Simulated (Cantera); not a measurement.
A Cantera script and what it prints.

```python
import numpy as np
import cantera as ct

gas_names = [...]  # 123 gases of nasa_gas.yaml made of C, H, O, Si
cond_names = """
    C(gr) C6H6(L) C7H8(L) C8H18(L),n-octa H2O(s) H2O(L) Si(cr) Si(L) SiC(b) SiO2(Lqz) SiO2(hqz) SiO2(L)
""".split()


# ... load() reads the species with a 1 bar reference pressure and builds the phases ...
atoms = {
    'HMDSO': {'Si': 2, 'C': 6, 'H': 18, 'O': 1},
    'CO2': {'C': 1, 'O': 2},
}
top_T = {'C(gr)': 4500, 'SiC(b)': 3050}  # K; cautious upper limits of use, not melting points


# ... equilibrate(T, P, feed) seeds the gas with the atoms and calls Mixture.equilibrate('TP', solver="vcs", rtol=1e-11, max_steps=5000) ...
results = []
feed = {'HMDSO': 1, 'CO2': 2}  # mol
for P in [5, 26, 140, 710, 3700, 19000, 100000]:
    for T in [698, 773, 848, 923, 998, 1073, 1148, 1223, 1298, 1373, 1448, 1523, 1598, 1673]:
        mix = equilibrate(T, P, feed)
        results.append((T, P, feed, dict(zip(mix.species_names, mix.species_moles))))

for T, P, feed, n in results:
    print(f"{T:7g} {P:10.4g}  " + (" + ".join(c for c in cond_names if n.get(c, 0) > 1e-12) or "gas only"))
```

Result:

```
    698          5  C(gr) + SiO2(Lqz)
    773          5  C(gr) + SiO2(Lqz)
    848          5  C(gr) + SiO2(hqz)
    923          5  C(gr) + SiO2(hqz)
    998          5  C(gr) + SiO2(hqz)
   1073          5  C(gr) + SiO2(hqz)
   1148          5  C(gr) + SiC(b) + SiO2(hqz)
   1223          5  C(gr) + SiC(b)
   1298          5  C(gr) + SiC(b)
   1373          5  C(gr) + SiC(b)
   1448          5  C(gr) + SiC(b)
   1523          5  C(gr) + SiC(b)
   1598          5  C(gr) + SiC(b)
   1673          5  C(gr) + SiC(b)
    698         26  C(gr) + SiO2(Lqz)
    773         26  C(gr) + SiO2(Lqz)
    848         26  C(gr) + SiO2(hqz)
    923         26  C(gr) + SiO2(hqz)
    998         26  C(gr) + SiO2(hqz)
   1073         26  C(gr) + SiO2(hqz)
   1148         26  C(gr) + SiO2(hqz)
   1223         26  C(gr) + SiC(b)
   1298         26  C(gr) + SiC(b)
   1373         26  C(gr) + SiC(b)
   1448         26  C(gr) + SiC(b)
   1523         26  C(gr) + SiC(b)
   1598         26  C(gr) + SiC(b)
   1673         26  C(gr) + SiC(b)
    698        140  C(gr) + SiO2(Lqz)
    773        140  C(gr) + SiO2(Lqz)
    848        140  C(gr) + SiO2(hqz)
    923        140  C(gr) + SiO2(hqz)
    998        140  C(gr) + SiO2(hqz)
   1073        140  C(gr) + SiO2(hqz)
   1148        140  C(gr) + SiO2(hqz)
   1223        140  C(gr) + SiO2(hqz)
   1298        140  C(gr) + SiC(b)
   1373        140  C(gr) + SiC(b)
   1448        140  C(gr) + SiC(b)
   1523        140  C(gr) + SiC(b)
   1598        140  C(gr) + SiC(b)
   1673        140  C(gr) + SiC(b)
    698        710  C(gr) + SiO2(Lqz)
    773        710  C(gr) + SiO2(Lqz)
    848        710  C(gr) + SiO2(hqz)
    923        710  C(gr) + SiO2(hqz)
    998        710  C(gr) + SiO2(hqz)
   1073        710  C(gr) + SiO2(hqz)
   1148        710  C(gr) + SiO2(hqz)
   1223        710  C(gr) + SiO2(hqz)
   1298        710  C(gr) + SiO2(hqz)
   1373        710  C(gr) + SiC(b) + SiO2(hqz)
   1448        710  C(gr) + SiC(b)
   1523        710  C(gr) + SiC(b)
   1598        710  C(gr) + SiC(b)
   1673        710  C(gr) + SiC(b)
    698       3700  C(gr) + SiO2(Lqz)
    773       3700  C(gr) + SiO2(Lqz)
    848       3700  C(gr) + SiO2(hqz)
    923       3700  C(gr) + SiO2(hqz)
    998       3700  C(gr) + SiO2(hqz)
   1073       3700  C(gr) + SiO2(hqz)
   1148       3700  C(gr) + SiO2(hqz)
   1223       3700  C(gr) + SiO2(hqz)
   1298       3700  C(gr) + SiO2(hqz)
   1373       3700  C(gr) + SiO2(hqz)
   1448       3700  C(gr) + SiC(b) + SiO2(hqz)
   1523       3700  C(gr) + SiC(b)
   1598       3700  C(gr) + SiC(b)
   1673       3700  C(gr) + SiC(b)
    698    1.9e+04  C(gr) + SiO2(Lqz)
    773    1.9e+04  C(gr) + SiO2(Lqz)
    848    1.9e+04  C(gr) + SiO2(hqz)
    923    1.9e+04  C(gr) + SiO2(hqz)
    998    1.9e+04  C(gr) + SiO2(hqz)
   1073    1.9e+04  C(gr) + SiO2(hqz)
   1148    1.9e+04  C(gr) + SiO2(hqz)
   1223    1.9e+04  C(gr) + SiO2(hqz)
   1298    1.9e+04  C(gr) + SiO2(hqz)
   1373    1.9e+04  C(gr) + SiO2(hqz)
   1448    1.9e+04  C(gr) + SiO2(hqz)
   1523    1.9e+04  C(gr) + SiC(b) + SiO2(hqz)
   1598    1.9e+04  C(gr) + SiC(b)
   1673    1.9e+04  C(gr) + SiC(b)
    698      1e+05  C(gr) + SiO2(Lqz)
    773      1e+05  C(gr) + SiO2(Lqz)
    848      1e+05  C(gr) + SiO2(hqz)
    923      1e+05  C(gr) + SiO2(hqz)
    998      1e+05  C(gr) + SiO2(hqz)
   1073      1e+05  C(gr) + SiO2(hqz)
   1148      1e+05  C(gr) + SiO2(hqz)
   1223      1e+05  C(gr) + SiO2(hqz)
   1298      1e+05  C(gr) + SiO2(hqz)
   1373      1e+05  C(gr) + SiO2(hqz)
   1448      1e+05  C(gr) + SiO2(hqz)
   1523      1e+05  C(gr) + SiO2(hqz)
   1598      1e+05  C(gr) + SiO2(hqz)
   1673      1e+05  C(gr) + SiC(b) + SiO2(hqz)
```

Equilibrium computed with Cantera from the NASA thermochemical tables; the gas is ideal and each condensed phase is pure. The feed counts by its element totals alone. Mutual solubility and eutectic melting of coexisting phases are not modelled. The tables hold silica as quartz up to 1696 K and as liquid above; real silica turns to tridymite and cristobalite and melts near 1996 K.
